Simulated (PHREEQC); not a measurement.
0.095 g of hydrous ferric oxide (600 m²/g; 0.2 weak and 0.005 strong sites per Fe, Dzombak-Morel constants, diffuse double layer) in 1 kg of water with 0.3 mol/kgw of an inert sodium salt and 3.1e-05 mol CdCl2, 0.00014 mol MnCl2 and 3.9e-07 mol BaCl2, at 25 °C; the pH is set by adding NaOH or the inert anion's acid. No oxygen is let in. CO2 from the air is kept out. Nothing may precipitate in this run.

Model: ion-association model, wateq4f.dat, run in PHREEQC.

```csv
pH,Cd sorbed (%),Mn sorbed (%),Ba sorbed (%),surface charge σ (C/m²),surface potential ψ (mV)
4,0.0,0.0,0.0,0.349,123
4.5,0.0,0.0,0.0,0.318,118
5,0.2,0.0,0.0,0.269,___
5.5,1.2,0.2,0.0,0.211,98
6,5.1,0.7,0.0,0.155,___
6.5,9.9,1.6,0.0,0.108,66
7,___,3.5,0.0,0.071,49
7.5,35.9,11.3,0.0,0.048,35
8,60.2,___,0.0,___,29
8.5,75.4,43.4,0.0,0.033,25
9,82.6,54.9,0.0,0.029,22
9.5,85.0,60.7,0.0,0.026,___
10,83.8,63.2,0.0,0.024,19
```

Task: Complete the blanks.

Result: 
- 5, surface potential ψ (mV): 110
- 6, surface potential ψ (mV): 83
- 7, Cd sorbed (%): 16.5
- 8, Mn sorbed (%): 26.9
- 8, surface charge σ (C/m²): 0.038
- 9.5, surface potential ψ (mV): 20

Along this series the solution becomes supersaturated in solids that the run did not let form, among them Cd(OH)2.
